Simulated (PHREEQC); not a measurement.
PHREEQC input (ion-association model, wateq4f.dat):

```
SOLUTION 1
  temp 48
  units mol/kgw
  pH 7 charge
  S(-2) 0.00029
  Na 0.00086041
  As(3) 4.1e-07
END
```

Output (species under 1e-08 mol/kgw left out):

```
Initial solution 1.

-----------------------------Solution composition------------------------------

	Elements           Molality       Moles

	As(3)             4.100e-07   4.100e-07
	Na                8.604e-04   8.604e-04
	S(-2)             2.900e-04   2.900e-04

----------------------------Description of solution----------------------------

                                       pH  =  10.066      Charge balance
                                       pe  =   4.000
                        Activity of water  =   1.000
                 Ionic strength (mol/kgw)  =   8.623e-04
                       Mass of water (kg)  =   1.000e+00
                 Total alkalinity (eq/kg)  =   8.604e-04
                       Temperature (°C)  =  48.00
                  Electrical balance (eq)  =   1.287e-18
 Percent error, 100*(Cat-|An|)/(Cat+|An|)  =   0.00
                               Iterations  =  13
                                  Total H  = 1.110133e+02
                                  Total O  = 5.550679e+01

----------------------------Distribution of species----------------------------

                                               Log       Log       Log    mole V
   Species          Molality    Activity  Molality  Activity     Gamma  cm³/mol

   OH-             5.684e-04   5.490e-04    -3.245    -3.260    -0.015     (0)
   H2O             5.551e+01   1.000e+00     1.744    -0.000     0.000     18.22
As(3)         4.100e-07
   H2AsO3-         2.830e-07   2.733e-07    -6.548    -6.563    -0.015     (0)
   AsS(OH)(HS)-    1.121e-07   1.083e-07    -6.951    -6.965    -0.015     (0)
   H3AsO3          1.496e-08   1.496e-08    -7.825    -7.825     0.000     (0)
Na            8.604e-04
   Na+             8.604e-04   8.312e-04    -3.065    -3.080    -0.015     (0)
S(-2)         2.900e-04
   HS-             2.877e-04   2.779e-04    -3.541    -3.556    -0.015     (0)
   S-2             1.936e-06   1.687e-06    -5.713    -5.773    -0.060     (0)
   H2S             1.203e-07   1.204e-07    -6.920    -6.919     0.000     (0)
   AsS(OH)(HS)-    1.121e-07   1.083e-07    -6.951    -6.965    -0.015     (0)

------------------------------Saturation indices-------------------------------

  Phase               SI** log IAP   log K(321 K,   1 atm)

  Arsenolite      -14.65    -15.65   -1.00  As2O3
  As2S3(am)       -14.68    -56.52  -41.84  As2S3
  As_native       -38.94    -50.02  -11.09  As
  Claudetite      -14.67    -15.65   -0.98  As2O3
  H2(g)           -28.13    -31.37   -3.24  H2
  H2O(g)           -0.96     -0.00    0.96  H2O
  H2S(g)           -5.68     -6.92   -1.24  H2S
  O2(g)           -19.72    -22.74   -3.02  O2
  Orpiment        -13.52    -56.52  -43.00  As2S3
  Realgar         -17.19    -35.51  -18.32  AsS
  Sulfur           16.84      2.23  -14.61  S

**For a gas, SI = log10(fugacity). Fugacity = pressure * phi / 1 atm.
  For ideal gases, phi = 1.
```

No solid was allowed to form. At this temperature some constants are extrapolated from 25 °C, and those without enthalpy data are left unchanged. The polysulfide entries of wateq4f.dat were taken out for this run. Rows of some solids may be left out of the saturation table. The pe isn't typed and stays at its default of 4, so the indices of metals, sulfur and redox gases mean little. Solids whose constants lack an enthalpy keep their 25 °C log K in the table.
